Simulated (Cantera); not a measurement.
A closed system holds: 1 mol CHF3, 2 mol H2, held at 23.0 mbar.

Equilibrium computed with Cantera from the NASA thermochemical tables; the gas is ideal and each condensed phase is pure. Candidate condensed phases: C, C6H6, C7H8, C8H18; 95 gas species. Equilibrium is a limit: real reactors are often held back by kinetics, nucleation or transport. All values below are at 3050 K.

Base state: HF 0.585, H 0.295, H2 0.0595, C3 0.0229, F 0.0197, C2H2 (acetylene) 0.00427, C2H 0.00391, C 0.00352 (mole fractions); condensed: C(graphite).

Task: What changes in the equilibrium state with this change: pressure from 23.0 mbar to 3.50 Pa?

Result: 
```
species              before     after
-----------------  --------  --------
H                     0.295     0.547
F                    0.0197     0.316
C                   0.00352     0.103
HF                    0.585    0.0266
H2                   0.0595  0.000311
C3                   0.0229   0.00133
C4H2               0.000128     <1e-9
C2H2 (acetylene)    0.00427   4.43e-8
C2H2 (vinylidene)   1.51e-5     <1e-9
C(graphite), mol      0.509         0
```
